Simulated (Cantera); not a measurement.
A perfectly stirred reactor is fed with 3.12 % C2H4, 20.4 % O2, 76.5 % N2, equivalence ratio 0.46, at 300000 Pa; it is adiabatic with a 450 K inlet, and is followed from long to short residence time, starting on the burning branch (τ in s: 0.075, 0.022, 0.0066, 0.0019, 0.00058, 0.00017, 5e-05, 1.5e-05, 4.4e-06).

Detailed kinetics in Cantera: GRI-Mech 3.0 (53 species, 325 reactions). GRI-Mech 3.0 was tuned for natural gas; its chemistry of ethylene as a main component is partial and can be far from experiment.

x: mole fraction; the columns are a selection and need not sum to one.

```csv
τ (s),T (K),x C2H4,x O2,x CH3,x NO,x H2O2
0.075,1633,7.75e-6,0.110,___,7.32e-6,1.02e-7
0.022,1629,1.61e-5,0.110,___,7.09e-6,1.79e-7
0.0066,1620,3.23e-5,0.110,___,5.66e-6,3.06e-7
0.0019,1599,6.70e-5,0.111,___,3.64e-6,5.32e-7
0.00058,1556,0.000149,0.113,___,2.07e-6,9.68e-7
0.00017,450,0.0312,0.204,<1e-12,<1e-12,<1e-12
5.0e-5,450,0.0312,0.204,<1e-12,<1e-12,<1e-12
1.5e-5,450,0.0312,0.204,<1e-12,<1e-12,<1e-12
4.4e-6,450,0.0312,0.204,<1e-12,<1e-12,<1e-12
```

Q: Complete the blanks.

A: 
- 0.075, x CH3: 2.49e-7
- 0.022, x CH3: 6.82e-7
- 0.0066, x CH3: 1.71e-6
- 0.0019, x CH3: 4.24e-6
- 0.00058, x CH3: 1.03e-5
